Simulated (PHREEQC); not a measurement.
0.023 g of hydrous ferric oxide (600 m²/g; 0.2 weak and 0.005 strong sites per Fe, Dzombak-Morel constants, diffuse double layer) in 1 kg of water with 0.1 mol/kgw of an inert sodium salt and 7.8e-06 mol CdCl2, at 25 °C; the pH is set by adding NaOH or the inert anion's acid. Oxygen is held at 0.21 atm. The system is closed to CO2. No solid was allowed to form.

Base run: PHREEQC, ion-association model, wateq4f.dat. Each further column changes one thing. The table gives Cd sorbed (%).

```tsv
pH	base	background salt from 0.1 to 0.01 mol/kgw	oxide from 0.023 to 0.11 g/kgw	0.00023 mol/kgw SrCl2 added
3	0.0	0.0	0.0	0.0
4.12	0.0	0.0	0.0	0.0
4.88	0.0	0.0	0.1	0.0
6	2.1	2.2	9.3	2.1
7.12	18.0	19.2	68.7	17.7
7.88	49.2	57.3	94.7	48.7
9	98.0	99.0	99.9	97.3
```

The oxide is taken as insoluble; below pH 4 it would dissolve.
